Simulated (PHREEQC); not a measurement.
PHREEQC input (ion-association model, phreeqc.dat):

```
SOLUTION 1
  temp 25
  units mmol/kgw
  pH 7 charge
  N(5) 9.6
  Pb 4.8
  Cl 2.2
  Na 2.2
END
```

Output (species under 1e-08 mol/kgw left out):

```
Initial solution 1.

-----------------------------Solution composition------------------------------

	Elements           Molality       Moles

	Cl                2.200e-03   2.200e-03
	N(5)              9.600e-03   9.600e-03
	Na                2.200e-03   2.200e-03
	Pb                4.800e-03   4.800e-03

----------------------------Description of solution----------------------------

                                       pH  =   5.114      Charge balance
                                       pe  =   4.000
    Specific Conductance (µS/cm,  25°C)  = 1355
                        Density (g/cm³)  =   0.99851
                               Volume (L)  =   1.00321
                        Activity of water  =   1.000
                 Ionic strength (mol/kgw)  =   1.548e-02
                       Mass of water (kg)  =   1.000e+00
                 Total alkalinity (eq/kg)  =   4.723e-14
                       Temperature (°C)  =  25.00
                  Electrical balance (eq)  =   5.657e-13
 Percent error, 100*(Cat-|An|)/(Cat+|An|)  =   0.00
                               Iterations  =   7
                                  Total H  = 1.110125e+02
                                  Total O  = 5.553503e+01

----------------------------Distribution of species----------------------------

                                               Log       Log       Log    mole V
   Species          Molality    Activity  Molality  Activity     Gamma  cm³/mol

   H+              8.551e-06   7.685e-06    -5.068    -5.114    -0.046      0.00
   H2O             5.551e+01   9.997e-01     1.744    -0.000     0.000     18.07
Cl            2.200e-03
   Cl-             1.995e-03   1.758e-03    -2.700    -2.755    -0.055     18.16
   PbCl+           2.040e-04   1.801e-04    -3.690    -3.744    -0.054      8.02
   PbCl2           5.000e-07   5.018e-07    -6.301    -6.299     0.002     34.97
N(5)          9.600e-03
   NO3-            9.250e-03   8.121e-03    -2.034    -2.090    -0.057     29.58
   PbNO3+          3.502e-04   3.092e-04    -3.456    -3.510    -0.054     (0)
Na            2.200e-03
   Na+             2.200e-03   1.947e-03    -2.658    -2.711    -0.053     -1.35
Pb            4.800e-03
   Pb+2            4.236e-03   2.574e-03    -2.373    -2.589    -0.216    -15.26
   PbNO3+          3.502e-04   3.092e-04    -3.456    -3.510    -0.054     (0)
   PbCl+           2.040e-04   1.801e-04    -3.690    -3.744    -0.054      8.02
   PbOH+           7.395e-06   6.529e-06    -5.131    -5.185    -0.054     (0)
   Pb2OH+3         1.154e-06   3.763e-07    -5.938    -6.425    -0.487     (0)
   PbCl2           5.000e-07   5.018e-07    -6.301    -6.299     0.002     34.97

------------------------------Saturation indices-------------------------------

  Phase               SI** log IAP   log K(298 K,   1 atm)

  H2(g)           -18.28    -21.38   -3.10  H2
  H2O(g)           -1.50     -0.00    1.50  H2O
  Halite           -7.04     -5.47    1.57  NaCl
  O2(g)           -46.73    -49.62   -2.89  O2
  Pb(OH)2          -0.51      7.64    8.15  Pb(OH)2

**For a gas, SI = log10(fugacity). Fugacity = pressure * phi / 1 atm.
  For ideal gases, phi = 1.
```

This is a speciation only: nothing precipitates in the calculation. Rows of some solids may be left out of the saturation table. The pe isn't typed and stays at its default of 4, so the indices of metals, sulfur and redox gases mean little. The printed conductance leaves out ions that have no diffusion coefficient in the database.
